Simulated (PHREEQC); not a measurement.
A solution holds 0.38 mmol/kgw PbCl2, at 60 °C. Closed to the air; pH follows from the charge balance.

The numbers come from PHREEQC with the ion-association model, wateq4f.dat.

**Question.** Give the saturation index SI = log(IAP/K) of Pb(OH)2 (Pb(OH)2), Litharge (PbO), Cotunnite (PbCl2), before anything precipitates. Which could form?

**Answer.** Pb(OH)2 +0.63; Litharge -3.76; Cotunnite -5.47. Supersaturated: Pb(OH)2. (pH 5.61.)

At this temperature some constants are extrapolated from 25 °C, and those without enthalpy data are left unchanged.
